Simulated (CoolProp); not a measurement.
The fluid at 371.73 K and 0.371 MPa (stagnation) flows isentropically through a choked orifice. The same conditions are run with several fluids, on thermodynamics alone (safety and materials aside).

Computed with CoolProp (reference Helmholtz-energy equation of state of each fluid (1-butene: Lemmon 2005; propane: Lemmon 2009; propylene: Lemmon 2013; n-perfluoropentane: Gao 2022; R507A: Lemmon 2003)). Blends and air are pseudo-pure fits.

```tsv
fluid	throat to inlet pressure ratio	mass flux (kg/(m² s))	throat temperature (K)
1-butene	0.591	1010	354.7
propane	0.585	891	352.3
propylene	0.581	876	349.1
n-perfluoropentane	0.612	2260	364.8
R507A	0.588	1330	354.3
```
